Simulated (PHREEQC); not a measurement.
Part of a PHREEQC output (ion-association model, wateq4f.dat) (species under 1e-09 mol/kgw left out):

```
Initial solution 1.

-----------------------------Solution composition------------------------------

	Elements           Molality       Moles

	Cl                1.860e-03   1.860e-03
	Fe(3)             6.200e-04   6.200e-04
	N(5)              1.600e-03   1.600e-03

----------------------------Description of solution----------------------------

                                       pH  =   2.705      Charge balance
                                       pe  =   4.000
                        Activity of water  =   1.000
                 Ionic strength (mol/kgw)  =   4.371e-03
                       Mass of water (kg)  =   1.000e+00
                 Total alkalinity (eq/kg)  =  -2.840e-03
                       Temperature (°C)  =  25.00
                  Electrical balance (eq)  =  -2.849e-16
 Percent error, 100*(Cat-|An|)/(Cat+|An|)  =  -0.00
                               Iterations  =  10
                                  Total H  = 1.110150e+02
                                  Total O  = 5.551152e+01

----------------------------Distribution of species----------------------------

                                               Log       Log       Log    mole V
   Species          Molality    Activity  Molality  Activity     Gamma  cm³/mol

   H+              2.106e-03   1.974e-03    -2.676    -2.705    -0.028      0.00
   H2O             5.551e+01   9.999e-01     1.744    -0.000     0.000     18.07
Cl            1.860e-03
   Cl-             1.854e-03   1.725e-03    -2.732    -2.763    -0.031     (0)
   FeCl+2          6.154e-06   4.650e-06    -5.211    -5.333    -0.122     (0)
   FeCl2+          3.848e-08   3.583e-08    -7.415    -7.446    -0.031     (0)
Fe(3)         6.200e-04
   FeOH+2          3.864e-04   2.920e-04    -3.413    -3.535    -0.122     (0)
   Fe+3            1.602e-04   8.927e-05    -3.795    -4.049    -0.254     (0)
   Fe(OH)2+        5.250e-05   4.898e-05    -4.280    -4.310    -0.030     (0)
   Fe2(OH)2+4      7.178e-06   2.294e-06    -5.144    -5.639    -0.495     (0)
   FeCl+2          6.154e-06   4.650e-06    -5.211    -5.333    -0.122     (0)
   Fe3(OH)4+5      1.395e-07   2.348e-08    -6.855    -7.629    -0.774     (0)
   FeCl2+          3.848e-08   3.583e-08    -7.415    -7.446    -0.031     (0)
   Fe(OH)3         3.193e-09   3.196e-09    -8.496    -8.495     0.000     (0)
N(5)          1.600e-03
   NO3-            1.600e-03   1.488e-03    -2.796    -2.828    -0.032     (0)

------------------------------Saturation indices-------------------------------

  Phase               SI** log IAP   log K(298 K,   1 atm)

  Fe(OH)2.7Cl.3     5.46      2.42   -3.04  Fe(OH)2.7Cl0.3
  Fe(OH)3(a)       -0.83      4.06    4.89  Fe(OH)3
  Goethite          5.06      4.06   -1.00  FeOOH
  H2(g)           -13.41    -16.56   -3.15  H2
  H2O(g)           -1.51     -0.00    1.51  H2O
  Hematite         12.14      8.13   -4.01  Fe2O3
  Maghemite         1.74      8.13    6.39  Fe2O3
  O2(g)           -56.37    -59.26   -2.89  O2

**For a gas, SI = log10(fugacity). Fugacity = pressure * phi / 1 atm.
  For ideal gases, phi = 1.
```

Problem. What share of the Fe does its main species hold, and what mean charge does dissolved Fe carry?

Solution. FeOH+2 holds 62 % of the Fe; over all its species the charge per Fe is 2.17.

No solid was allowed to form. The solution is supersaturated, for example in Hematite (slow to form), Goethite (slow to form), so a real one may precipitate; this is no full list. Species that the database lacks are ignored. Rows of some solids may be left out of the saturation table. The pe isn't typed and stays at its default of 4, so the indices of metals, sulfur and redox gases mean little.
